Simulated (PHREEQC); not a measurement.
PHREEQC input (ion-association model, phreeqc.dat):

```
SOLUTION 1
  temp 35
  units mmol/kgw
  pH 7 charge
  Cl 5.8
  Zn 2.9
END
```

Output:

```
Initial solution 1.

-----------------------------Solution composition------------------------------

	Elements           Molality       Moles

	Cl                5.800e-03   5.800e-03
	Zn                2.900e-03   2.900e-03

----------------------------Description of solution----------------------------

                                       pH  =   5.658      Charge balance
                                       pe  =   4.000
    Specific Conductance (µS/cm,  35°C)  = 839
                        Density (g/cm³)  =   0.99439
                               Volume (L)  =   1.00604
                        Activity of water  =   1.000
                 Ionic strength (mol/kgw)  =   8.605e-03
                       Mass of water (kg)  =   1.000e+00
                 Total alkalinity (eq/kg)  =   1.607e-16
                       Temperature (°C)  =  35.00
                  Electrical balance (eq)  =   2.937e-15
 Percent error, 100*(Cat-|An|)/(Cat+|An|)  =   0.00
                               Iterations  =   6
                                  Total H  = 1.110124e+02
                                  Total O  = 5.550622e+01

----------------------------Distribution of species----------------------------

                                               Log       Log       Log    mole V
   Species          Molality    Activity  Molality  Activity     Gamma  cm³/mol

   H+              2.398e-06   2.198e-06    -5.620    -5.658    -0.038      0.00
   OH-             1.051e-08   9.512e-09    -7.978    -8.022    -0.044     -3.77
   H2O             5.551e+01   9.999e-01     1.744    -0.000     0.000     18.12
Cl            5.800e-03
   Cl-             5.753e-03   5.209e-03    -2.240    -2.283    -0.043     18.32
   ZnCl+           4.602e-05   4.169e-05    -4.337    -4.380    -0.043     -5.30
   ZnCl2           2.359e-07   2.364e-07    -6.627    -6.626     0.001     84.94
   ZnOHCl          1.520e-07   1.523e-07    -6.818    -6.817     0.001     (0)
   ZnCl3-          1.616e-09   1.464e-09    -8.792    -8.834    -0.043     17.77
   ZnCl4-2         6.062e-12   4.126e-12   -11.217   -11.384    -0.167    146.50
H(0)          6.200e-23
   H2              3.100e-23   3.106e-23   -22.509   -22.508     0.001     28.60
O(0)          0.000e+00
   O2              0.000e+00   0.000e+00   -44.243   -44.242     0.001     31.10
Zn            2.900e-03
   Zn+2            2.851e-03   1.941e-03    -2.545    -2.712    -0.167    -25.79
   ZnCl+           4.602e-05   4.169e-05    -4.337    -4.380    -0.043     -5.30
   ZnOH+           2.225e-06   2.017e-06    -5.653    -5.695    -0.043     (0)
   ZnCl2           2.359e-07   2.364e-07    -6.627    -6.626     0.001     84.94
   ZnOHCl          1.520e-07   1.523e-07    -6.818    -6.817     0.001     (0)
   Zn(OH)2         5.046e-09   5.056e-09    -8.297    -8.296     0.001     (0)
   ZnCl3-          1.616e-09   1.464e-09    -8.792    -8.834    -0.043     17.77
   ZnCl4-2         6.062e-12   4.126e-12   -11.217   -11.384    -0.167    146.50
   Zn(OH)3-        8.024e-15   7.272e-15   -14.096   -14.138    -0.043     (0)
   Zn(OH)4-2       7.772e-22   5.243e-22   -21.109   -21.280    -0.171     (0)

------------------------------Saturation indices-------------------------------

  Phase               SI** log IAP   log K(308 K,   1 atm)

  H2(g)           -19.39    -22.51   -3.12  H2
  H2O(g)           -1.26     -0.00    1.26  H2O
  O2(g)           -41.28    -44.24   -2.96  O2
  Zn(OH)2(e)       -2.90      8.60   11.50  Zn(OH)2

**For a gas, SI = log10(fugacity). Fugacity = pressure * phi / 1 atm.
  For ideal gases, phi = 1.
```

This is a speciation only: nothing precipitates in the calculation. Rows of some solids may be left out of the saturation table. The pe isn't typed and stays at its default of 4, so the indices of metals, sulfur and redox gases mean little. Solids whose constants lack an enthalpy keep their 25 °C log K in the table.
